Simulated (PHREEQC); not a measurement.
0.01 g of hydrous ferric oxide (600 m²/g; 0.2 weak and 0.005 strong sites per Fe, Dzombak-Morel constants, diffuse double layer) in 1 kg of water with 0.05 mol/kgw of an inert sodium salt and 7.5e-07 mol/kgw CdCl2, 4.3e-05 mol/kgw CuSO4 and 7.4e-07 mol/kgw MnCl2, at 25 °C; the pH is set by adding NaOH or the inert anion's acid. The system is closed to oxygen. No CO2 enters from the air. Nothing may precipitate in this run.

The series has 13 steps of pH, from 3 to 11.

Equilibrium calculation in PHREEQC: ion-association model, wateq4f.dat.

Q: Near which pH is half of the Cd sorbed, and on which side is more sorbed?

A: Near pH 8.9, with more sorbed at higher pH.

Q: Near which pH is half of the Mn sorbed, and on which side is more sorbed?

A: Near pH 9.3, with more sorbed at higher pH.

Q: At which pH does the surface charge pass through zero?

A: Near pH 9.4.

Along this series the solution becomes supersaturated in solids that the run did not let form, among them Cu(OH)2, Brochantite. The database's constant for dissolved Cu(OH)2 is higher than later reviews accept. The oxide is taken as insoluble; below pH 4 it would dissolve.
